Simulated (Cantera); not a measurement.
An adiabatic, constant-pressure homogeneous reactor starts with C₂H₄ : O₂ : N₂ = 1 : 1.67 : 6.27 (molar parts), at 1025 K and 10.0 bar.

Model: GRI-Mech 3.0 (53 species, 325 reactions), integrated in Cantera. GRI-Mech 3.0 was tuned for natural gas; its chemistry of ethylene as a main component is partial and can be far from experiment.

**Question.** Predict: time of steepest temperature rise; temperature at 0.800 s; equilibrium temperature; x(O₂) at 0.800 s; x(HCN) at 0.800 s; x(CO₂) at 0.800 s; x(N₂O) at 0.800 s.

**Answer.** 
```json
{
  "time_of_steepest_temperature_rise": "46.6 ms",
  "temperature at 0.800 s": "2574 K",
  "equilibrium_temperature": "2574 K",
  "x(O₂) at 0.800 s": "8.66e-6 (gas-phase equilibrium 8.66e-6)",
  "x(HCN) at 0.800 s": "7.40e-7 (gas-phase equilibrium 7.40e-7)",
  "x(CO₂) at 0.800 s": "0.0285 (gas-phase equilibrium 0.0285)",
  "x(N₂O) at 0.800 s": "2.28e-8 (gas-phase equilibrium 2.28e-8)"
}
```
